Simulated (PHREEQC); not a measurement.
Model water analysis in mmol/kgw, 52 °C, pH 6.37, pe 0.4: Na 2.9; K 0.243; Ca 1.74; Mg 0.769; Cl 1.17; S(6) 1.26; Alkalinity (meq/kgw) 4.59; Mn(2) 0.012; Ba 0.00451.

Valence states are taken as typed.

The numbers come from PHREEQC with the ion-association model, phreeqc.dat.

No solid was allowed to form.

**Question.** Predict the ionic strength, specific conductance, charge-balance error.

**Answer.** ionic strength 0.0108 mol/kgw; specific conductance 1300 µS/cm; charge-balance error -0.6 %.

**Question.** In which forms is S present?

**Answer.** SO4-2 79 %, CaSO4 11 %, MgSO4 9.2 %, NaSO4- 0.9 % of the S.

Saturation is exceeded, for instance for Barite; the values hold only as long as no solid forms. Species that the database lacks are ignored. Constants without temperature data keep their 25 °C values here.
